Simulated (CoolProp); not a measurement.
A single-stage vapour-compression cycle with the fluid: evaporating at 205.15 K (dew point), condensing at 237.15 K (bubble point), superheat 10 K, subcooling 8 K, compressor efficiency 0.9, no pressure losses. The same conditions are run with several fluids, on thermodynamics alone (safety and materials aside).

Computed with CoolProp (reference Helmholtz-energy equation of state of each fluid (C2F6 (R116): Lemmon 2006; ethane: Bücker 2006; nitrous oxide: Lemmon 2006; R22: Kamei 1995; CHF3 (R23): Penoncello 2003; R143a: Lemmon and Jacobsen 2000)).

```csv
fluid,cooling COP,pressure ratio,discharge temperature (K),refrigerating effect (kJ/kg),volumetric capacity (kJ/m³)
C2F6 (R116),5.17,3.68,249.5,94.8,1310
ethane,5.10,3.24,274.4,412,2010
nitrous oxide,4.95,3.60,297.6,316,2450
R22,5.18,5.44,291.5,230,261
CHF3 (R23),5.03,3.82,282.3,203,1800
R143a,5.30,4.97,268.6,217,350
```
